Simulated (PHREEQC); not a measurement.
Part of a PHREEQC output (ion-association model, phreeqc.dat) (species under 1e-09 mol/kgw left out):

```
Initial solution 1.

-----------------------------Solution composition------------------------------

	Elements           Molality       Moles

	F                 2.683e-01   2.683e-01
	P                 1.100e-03   1.100e-03
	Tma               8.300e-03   8.300e-03

----------------------------Description of solution----------------------------

                                       pH  =   1.844      Charge balance
                                       pe  =   4.000
    Specific Conductance (µS/cm,  25°C)  = 5754
                        Density (g/cm³)  =   0.99992
                               Volume (L)  =   1.00616
                        Activity of water  =   0.995
                 Ionic strength (mol/kgw)  =   2.453e-02
                       Mass of water (kg)  =   1.000e+00
                 Total alkalinity (eq/kg)  =  -2.611e-01
                       Temperature (°C)  =  25.00
                  Electrical balance (eq)  =  -2.189e-12
 Percent error, 100*(Cat-|An|)/(Cat+|An|)  =  -0.00
                               Iterations  =   9
                                  Total H  = 1.112757e+02
                                  Total O  = 5.551062e+01

----------------------------Distribution of species----------------------------

                                               Log       Log       Log    mole V
   Species          Molality    Activity  Molality  Activity     Gamma  cm³/mol

   H+              1.623e-02   1.431e-02    -1.790    -1.844    -0.055      0.00
   H2O             5.551e+01   9.952e-01     1.744    -0.002     0.000     18.07
F             2.683e-01
   HF              2.328e-01   2.341e-01    -0.633    -0.631     0.002     12.50
   F-              1.275e-02   1.091e-02    -1.895    -1.962    -0.068     -1.20
   HF2-            1.139e-02   9.798e-03    -1.944    -2.009    -0.065     22.18
P             1.100e-03
   H3PO4           7.091e-04   7.131e-04    -3.149    -3.147     0.002     47.41
   H2PO4-          3.909e-04   3.385e-04    -3.408    -3.470    -0.063     33.35
   HPO4-2          2.637e-09   1.469e-09    -8.579    -8.833    -0.254      7.18
Tma           8.300e-03
   Tma+            8.300e-03   7.126e-03    -2.081    -2.147    -0.066     (0)

------------------------------Saturation indices-------------------------------

  Phase               SI** log IAP   log K(298 K,   1 atm)

  H2(g)           -11.74    -14.84   -3.10  H2
  H2O(g)           -1.50     -0.00    1.50  H2O
  O2(g)           -59.81    -62.71   -2.89  O2

**For a gas, SI = log10(fugacity). Fugacity = pressure * phi / 1 atm.
  For ideal gases, phi = 1.
```

Q: What share of the P does its main species hold, and what mean charge does dissolved P carry?

A: H3PO4 holds 64 % of the P; over all its species the charge per P is -0.36.

Precipitation was switched off in this run. (CH3)4N+ isn't in the database: it is added as a free cation with an ion size of 4 Å. Rows of some solids may be left out of the saturation table. The pe isn't typed and stays at its default of 4, so the indices of metals, sulfur and redox gases mean little. The printed conductance leaves out ions that have no diffusion coefficient in the database.
